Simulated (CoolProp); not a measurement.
A single-stage vapour-compression cycle with the fluid: evaporating at 232.15 K (dew point), condensing at 268.15 K (bubble point), superheat 5 K, subcooling 8 K, compressor efficiency 0.7, no pressure losses. The same conditions are run with several fluids, on thermodynamics alone (safety and materials aside).

Model: reference Helmholtz-energy equation of state of each fluid (R1234ze(E): Thol 2016; R410A: Lemmon 2003; C3F8 (R218): Lemmon 2006; vinyl chloride: Thol 2022; R507A: Lemmon 2003; isobutene: Lemmon 2005), in CoolProp. Blends and air are pseudo-pure fits.

```
fluid           cooling COP  pressure ratio  discharge temperature (K)  refrigerating effect (kJ/kg)  volumetric capacity (kJ/m³)
--------------  -----------  --------------  -------------------------  ----------------------------  ---------------------------
R1234ze(E)             4.16            5.15                      291.7                    (withheld)                          361
R410A                  4.02            4.07                      315.2                           228                         1490
C3F8 (R218)            3.94            4.21                 (withheld)                          82.2                   (withheld)
vinyl chloride         4.10            5.05                      337.6                           339                          310
R507A                  4.06            4.01                      292.8                    (withheld)                   (withheld)
isobutene        (withheld)            5.14                      299.0                           369                          227
```

Question: Some entries are withheld; supply them.

Answer: 
- R1234ze(E), refrigerating effect (kJ/kg): 176
- C3F8 (R218), discharge temperature (K): 271.2
- C3F8 (R218), volumetric capacity (kJ/m³): 683
- R507A, refrigerating effect (kJ/kg): 161
- R507A, volumetric capacity (kJ/m³): 1130
- isobutene, cooling COP: 4.20
